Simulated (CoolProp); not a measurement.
The fluid at 298.15 K and 0.36 MPa expands adiabatically to 0.0681 MPa with isentropic efficiency 0.8. The same conditions are run with several fluids, on thermodynamics alone (safety and materials aside).

Computed with CoolProp (reference Helmholtz-energy equation of state of each fluid (chloromethane (R40): Thol 2014; R1234yf: Lemmon 2022; propylene: Lemmon 2013; sulfur hexafluoride: Guder 2009)).

### Question
Rank chloromethane (R40), R1234yf, propylene, sulfur hexafluoride by work (kJ/kg), highest first.

### Answer
propylene (67.4), chloromethane (R40) (53.5), R1234yf (25.5), sulfur hexafluoride (20.4)

```json
[
 {"fluid": "chloromethane (R40)", "final temperature (K)": "240.4", "final phase": "two-phase, vapour fraction 0.963", "final density (kg/m³)": "1.84"},
 {"fluid": "R1234yf", "final temperature (K)": "262.9", "final phase": "gas", "final density (kg/m³)": "3.64"},
 {"fluid": "propylene", "final temperature (K)": "246.4", "final phase": "gas", "final density (kg/m³)": "1.42"},
 {"fluid": "sulfur hexafluoride", "final temperature (K)": "263.2", "final phase": "gas", "final density (kg/m³)": "4.60"}
]
```
